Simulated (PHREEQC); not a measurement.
Part of a PHREEQC output (ion-association model, wateq4f.dat) (species under 1e-09 mol/kgw left out):

```
Initial solution 1.

-----------------------------Solution composition------------------------------

	Elements           Molality       Moles

	Cl                5.600e-02   5.600e-02
	Ni                3.900e-03   3.900e-03
	S(6)              6.300e-03   6.300e-03
	Zn                2.400e-03   2.400e-03

----------------------------Description of solution----------------------------

                                       pH  =   1.379      Charge balance
                                       pe  =   4.000
                        Activity of water  =   0.998
                 Ionic strength (mol/kgw)  =   6.763e-02
                       Mass of water (kg)  =   1.000e+00
                 Total alkalinity (eq/kg)  =  -5.600e-02
                       Temperature (°C)  =  80.00
                  Electrical balance (eq)  =  -8.731e-15
 Percent error, 100*(Cat-|An|)/(Cat+|An|)  =  -0.00
                               Iterations  =   9
                                  Total H  = 1.110684e+02
                                  Total O  = 5.553142e+01

----------------------------Distribution of species----------------------------

                                               Log       Log       Log    mole V
   Species          Molality    Activity  Molality  Activity     Gamma  cm³/mol

   H+              5.053e-02   4.174e-02    -1.296    -1.379    -0.083      0.00
   H2O             5.551e+01   9.980e-01     1.744    -0.001     0.000     18.54
Cl            5.600e-02
   Cl-             5.497e-02   4.242e-02    -1.260    -1.372    -0.113     (0)
   ZnCl+           7.344e-04   5.702e-04    -3.134    -3.244    -0.110     (0)
   NiCl+           1.838e-04   1.439e-04    -3.736    -3.842    -0.106     (0)
   ZnCl2           3.005e-05   3.052e-05    -4.522    -4.515     0.007     (0)
   NiCl2           2.182e-05   2.216e-05    -4.661    -4.654     0.007     (0)
   ZnCl3-          2.472e-06   1.920e-06    -5.607    -5.717    -0.110     (0)
   ZnCl4-2         1.525e-07   5.896e-08    -6.817    -7.229    -0.413     (0)
Ni            3.900e-03
   Ni+2            3.595e-03   1.350e-03    -2.444    -2.870    -0.425     (0)
   NiCl+           1.838e-04   1.439e-04    -3.736    -3.842    -0.106     (0)
   NiSO4           9.960e-05   1.012e-04    -4.002    -3.995     0.007     (0)
   NiCl2           2.182e-05   2.216e-05    -4.661    -4.654     0.007     (0)
   Ni(SO4)2-2      2.499e-09   9.387e-10    -8.602    -9.027    -0.425     (0)
S(6)          6.300e-03
   HSO4-           5.475e-03   4.285e-03    -2.262    -2.368    -0.106     (0)
   SO4-2           6.705e-04   2.576e-04    -3.174    -3.589    -0.415     (0)
   NiSO4           9.960e-05   1.012e-04    -4.002    -3.995     0.007     (0)
   ZnSO4           5.479e-05   5.565e-05    -4.261    -4.255     0.007     (0)
   Zn(SO4)2-2      2.170e-07   8.151e-08    -6.664    -7.089    -0.425     (0)
   Ni(SO4)2-2      2.499e-09   9.387e-10    -8.602    -9.027    -0.425     (0)
Zn            2.400e-03
   Zn+2            1.578e-03   6.444e-04    -2.802    -3.191    -0.389     (0)
   ZnCl+           7.344e-04   5.702e-04    -3.134    -3.244    -0.110     (0)
   ZnSO4           5.479e-05   5.565e-05    -4.261    -4.255     0.007     (0)
   ZnCl2           3.005e-05   3.052e-05    -4.522    -4.515     0.007     (0)
   ZnCl3-          2.472e-06   1.920e-06    -5.607    -5.717    -0.110     (0)
   Zn(SO4)2-2      2.170e-07   8.151e-08    -6.664    -7.089    -0.425     (0)
   ZnCl4-2         1.525e-07   5.896e-08    -6.817    -7.229    -0.413     (0)

------------------------------Saturation indices-------------------------------

  Phase               SI** log IAP   log K(353 K,   1 atm)

  Bianchite        -5.00     -6.79   -1.78  ZnSO4:6H2O
  Bunsenite        -9.83     -0.11    9.72  NiO
  Goslarite        -5.20     -6.79   -1.58  ZnSO4:7H2O
  H2(g)           -10.76    -14.11   -3.35  H2
  H2O(g)           -0.31     -0.00    0.31  H2O
  Morenosite       -4.44     -6.46   -2.02  NiSO4:7H2O
  Ni(OH)2         -14.39     -0.11   14.28  Ni(OH)2
  Ni4(OH)6SO4     -38.80     -6.80   32.00  Ni4(OH)6SO4
  O2(g)           -46.07    -49.18   -3.11  O2
  Retgersite       -4.55     -6.46   -1.91  NiSO4:6H2O
  Zincite(c)       -9.08     -0.43    8.64  ZnO
  Zincosite        -7.60     -6.78    0.82  ZnSO4
  Zn(OH)2-a       -12.88     -0.43   12.45  Zn(OH)2
  Zn(OH)2-b       -12.18     -0.43   11.75  Zn(OH)2
  Zn(OH)2-c       -12.63     -0.43   12.20  Zn(OH)2
  Zn(OH)2-e       -11.93     -0.43   11.50  Zn(OH)2
  Zn(OH)2-g       -12.14     -0.43   11.71  Zn(OH)2
  Zn2(OH)2SO4     -14.71     -7.21    7.50  Zn2(OH)2SO4
  Zn2(OH)3Cl      -18.82     -3.62   15.20  Zn2(OH)3Cl
  Zn3O(SO4)2      -25.93    -13.99   11.94  ZnO:2ZnSO4
  Zn4(OH)6SO4     -36.48     -8.08   28.40  Zn4(OH)6SO4
  Zn5(OH)8Cl2     -46.17     -7.67   38.50  Zn5(OH)8Cl2
  ZnCl2           -10.97     -5.94    5.03  ZnCl2
  ZnMetal         -32.75    -11.19   21.56  Zn
  ZnO(a)          -11.74     -0.43   11.31  ZnO
  ZnSO4:H2O        -5.00     -6.78   -1.78  ZnSO4:H2O

**For a gas, SI = log10(fugacity). Fugacity = pressure * phi / 1 atm.
  For ideal gases, phi = 1.
```

Problem. What share of the Ni does its main species hold, and what mean charge does dissolved Ni carry?

Solution. Ni+2 holds 92 % of the Ni; over all its species the charge per Ni is 1.89.

No solid was allowed to form. Away from 25 °C the constants follow the database's enthalpies or fits; those with neither stay at their 25 °C values. Rows of some solids may be left out of the saturation table. The pe isn't typed and stays at its default of 4, so the indices of metals, sulfur and redox gases mean little. Solids whose constants lack an enthalpy keep their 25 °C log K in the table.
